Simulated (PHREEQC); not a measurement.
A made-up water analysis in mg/kgw, 25 °C, pH 6.15, pe 12.9: Na 0.012; K 0.0115; Ca 0.00743; Mg 0.0155; Cl 0.0439; S(6) as SO4 0.0552; Alkalinity as HCO3 0.00506; Cu(2) 0.00275; Cd 0.0077; Ba 0.00271; B 3.19e-05.

Na is adjusted to close the charge balance.
Valence states are taken as typed.

All values are PHREEQC results (ion-association model, wateq4f.dat), not measurements.

Question: Give the saturation index SI = log(IAP/K) of Barite (BaSO4), Otavite (CdCO3), Cu(OH)2 (Cu(OH)2), before anything precipitates. Which could form?

Answer: Barite -3.98; Otavite -5.36; Cu(OH)2 -3.73. All of them are undersaturated.

A positive SI says that a solid can form, not how fast.
